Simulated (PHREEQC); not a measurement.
Consider water at 50 °C with 0.0075 mol/kgw KOH and 2.2e-05 mol/kgw H4SiO4. Closed to the air; pH follows from the charge balance.

The numbers come from PHREEQC with the ion-association model, phreeqc.dat.

Problem. Give the saturation index SI = log(IAP/K) of Quartz (SiO2), Chalcedony (SiO2), SiO2(a) (SiO2), before anything precipitates. Which could form?

Solution. Quartz -2.67; Chalcedony -3.03; SiO2(a) -3.79. All of them are undersaturated. (pH 11.09.)

At this temperature some constants are extrapolated from 25 °C, and those without enthalpy data are left unchanged.
